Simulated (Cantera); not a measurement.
A counterflow diffusion flame at 2.30 bar, nozzles 20 mm apart: fuel side 100 % C2H6 at 550 K, oxidiser side 24.0 % O2, 76.0 % N2 at 575 K, fuel mass flux 1.2 times the oxidiser's; mixture-averaged transport, no radiation.

Detailed kinetics in Cantera: GRI-Mech 3.0 (53 species, 325 reactions). GRI-Mech 3.0 has no aromatics or soot, which form on the fuel side of real flames. The maximum strain rate includes the flame's own expansion and is several times the mean.

x: mole fraction; the columns are a selection and need not sum to one.

| oxidiser flux (kg/m²/s) | max strain (1/s) | mean strain (1/s) | T max (K) | peak x OH | peak x H | peak x NO | peak x CO | peak x C2H2 |
|---|---|---|---|---|---|---|---|---|
| 0.57 | 260 | 43.1 | 2389 | 0.0106 | 0.00380 | [?] | 0.0841 | 0.0535 |
| 0.87 | 388 | 65.7 | 2358 | 0.0108 | 0.00412 | [?] | 0.0822 | 0.0520 |
| 1.3 | 567 | 98.2 | 2329 | 0.0110 | 0.00445 | [?] | 0.0806 | 0.0502 |
| 2 | 850 | 151 | 2300 | 0.0112 | 0.00486 | [?] | 0.0794 | 0.0481 |
| 3 | 1240 | 227 | 2276 | 0.0113 | 0.00526 | [?] | 0.0786 | 0.0459 |
| 4.6 | 1860 | 348 | 2247 | 0.0113 | 0.00567 | [?] | 0.0778 | 0.0433 |
| 6.9 | 2700 | 521 | 2216 | 0.0111 | 0.00602 | [?] | 0.0773 | 0.0405 |

Q: What belongs in the gaps?

A: 
- 0.57, peak x NO: 0.000614
- 0.87, peak x NO: 0.000536
- 1.3, peak x NO: 0.000478
- 2, peak x NO: 0.000427
- 3, peak x NO: 0.000383
- 4.6, peak x NO: 0.000334
- 6.9, peak x NO: 0.000285
